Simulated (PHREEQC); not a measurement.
A solution holds 0.22 mol/kgw CaCl2, 0.013 mol/kgw Cd(NO3)2 and 0.00099 mol/kgw NiSO4, at 25 °C. Closed to the air; pH follows from the charge balance.

Computed with PHREEQC (ion-association model, wateq4f.dat).

Give the saturation index SI = log(IAP/K) of CdOHCl (CdOHCl), Morenosite (NiSO4:7H2O), before anything precipitates. Which could form?

CdOHCl -1.88; Morenosite -5.53. All of them are undersaturated. (pH 5.93.)
